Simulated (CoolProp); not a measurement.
Model: reference Helmholtz-energy equation of state, Akasaka 2012, in CoolProp.

**Question.** Give the vapour pressure (kPa), liquid density (kg/m³), vapour density (kg/m³) of saturated CF3OCH3 (HFE-143m) at 325.4, 355.6, 363.1 K.

**Answer.** 
| T (K) | p (kPa) | liquid density (kg/m³) | vapour density (kg/m³) |
|---|---|---|---|
| 325.4 | 1190 | 991 | 58.7 |
| 355.6 | 2330 | 836 | 134 |
| 363.1 | 2720 | 780 | 169 |
